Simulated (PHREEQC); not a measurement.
0.46 mol of Pyrite (FeS2) reacts with 1 kg of water holding 0.07 mol NaCl at 25 °C by the database's rate law, with log area 1 (m² per mol), exponents 0.67, 0.5 (O2) and -0.11 (H+). Oxygen is held at 0.21 atm. The system is closed to CO2. No other solid was allowed to form.

Computed with PHREEQC (ion-association model, phreeqc.dat).

```
time (s)    pH  dissolved Fe (mol/kgw)  dissolved S (mol/kgw)
--------  ----  ----------------------  ---------------------
600       5.50                 1.24e-6                2.48e-6
951       5.32                 1.89e-6                3.78e-6
1510      5.14                 2.88e-6                5.76e-6
3790      4.79                 6.64e-6                1.33e-5
6000      4.61                 1.01e-5                2.02e-5
9510      4.44                 1.53e-5                3.06e-5
23900     4.10                 3.53e-5                7.05e-5
37900     3.94                 5.36e-5               0.000107
60000     3.78                 8.13e-5               0.000163
95100     3.63                0.000124               0.000247
151000    3.47                0.000189               0.000377
379000    3.18                0.000437               0.000875
600000    3.05                0.000667                0.00133
```

Along this series the solution becomes supersaturated in solids that the run did not let form, among them Fe(OH)3(a). Species that the database lacks are ignored.
